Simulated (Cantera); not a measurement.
Input: 1 mol HMDSO, a varied amount of N2O, held at 28.0 mbar.

Equilibrium computed with Cantera from the NASA thermochemical tables; the gas is ideal and each condensed phase is pure. Candidate condensed phases: C, C6H6, C7H8, C8H18, H2O, Si, SiC, SiO2, Si2N2O, Si3N4; 151 gas species. The feed counts by its element totals alone. Mutual solubility and eutectic melting of coexisting phases are not modelled. The tables hold silica as quartz up to 1696 K and as liquid above; real silica turns to tridymite and cristobalite and melts near 1996 K. The numbers say what is thermodynamically allowed, not how fast it happens.

**Question.** What condenses at these points (T in °C, n(N2O) in mol): (825, 3.9); (750, 4.4); (750, 0.76); (800, 0.24); (850, 5); (750, 1.3)?

**Answer.** 
```tsv
T (°C)	n(N2O) in mol	condensed phases	Si condensed (%)
825	3.9	C + SiO2	100.0
750	4.4	C + SiO2	100.0
750	0.76	C + SiO2 + Si2N2O	100.0
800	0.24	C + SiC + SiO2 + Si2N2O	100.0
850	5	C + SiO2	100.0
750	1.3	C + SiO2 + Si2N2O	100.0
```
